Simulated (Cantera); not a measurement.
Feed: 1 mol SiC, 0.02 mol CO₂, 45 mol N₂, equilibrated at 0.490 bar.

These are equilibrium values from Cantera (NASA tables, ideal gas, pure condensed phases), not measurements of a reactor. Candidate condensed phases: C, Si, SiC, SiO₂, Si₂N₂O, Si₃N₄; 34 gas species. Mutual solubility and eutectic melting of coexisting phases are not modelled. The numbers say what is thermodynamically allowed, not how fast it happens.

Task: At 1452 °C, list the 3 most abundant gas species with their mole fractions, and the condensed phases.

Result: N₂ 0.999, CO 0.000877, SiO 1.17e-5. Condensed: SiC(s) + Si₃N₄(s).
